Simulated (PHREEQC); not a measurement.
Copper plating or etch bath

Solution (67 °C): 10 mmol/kgw CuSO4 and 4.1 mmol/kgw H2SO4. It is in equilibrium with CO2 at log p = -3.5 (atm). Otherwise closed; pH follows from the charge balance.

Computed with PHREEQC (ion-association model, wateq4f.dat).

Give the saturation index SI = log(IAP/K) of Tenorite (CuO), Chalcanthite (CuSO4:5H2O), Cu(OH)2 (Cu(OH)2), before anything precipitates. Which could form?

Tenorite -3.80; Chalcanthite -2.41; Cu(OH)2 -4.82. All of them are undersaturated. (pH 2.45.)

Away from 25 °C the constants follow the database's enthalpies or fits; those with neither stay at their 25 °C values.
